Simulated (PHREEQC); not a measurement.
Solution (66 °C): 98 mmol/kgw Fe(NO3)3. Closed to the air; pH follows from the charge balance.

Computed with PHREEQC (ion-association model, wateq4f.dat).

Q: Give the saturation index SI = log(IAP/K) of Goethite (FeOOH), Hematite (Fe2O3), before anything precipitates. Which could form?

A: Goethite +3.86; Hematite +9.91. Supersaturated: Goethite, Hematite. (pH 1.37.)

Away from 25 °C the constants follow the database's enthalpies or fits; those with neither stay at their 25 °C values.
